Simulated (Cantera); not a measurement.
Charge: 1 mol LiCl, 4.3 mol H2, 9.7 mol N2, at 1327 °C and 0.100 bar.

Method: chemical equilibrium by Gibbs-energy minimisation in Cantera with the NASA 1993 tables (ideal gas, pure condensed phases). Candidate condensed phases: Li, LiCl, LiH, Li3N, NH4Cl; 19 gas species. Equilibrium is a limit: real reactors are often held back by kinetics, nucleation or transport.

Base state: N2 0.647, H2 0.287, LiCl 0.0657, Li2Cl2 0.000361, HCl 0.000302, Li 0.000299, H 9.20e-5 (mole fractions); condensed: gas only.

Task: What changes in the equilibrium state with this change: pressure from 0.100 bar to 6.30e-5 bar?

Result: 
```tsv
species	before	after
N2	0.647	0.645
H2	0.287	0.283
LiCl	0.0657	0.0646
H	9.20e-5	0.00364
Li2Cl2	0.000361	2.20e-7
Cl	7.66e-8	1.90e-5
Li	0.000299	0.00188
HCl	0.000302	0.00187
```
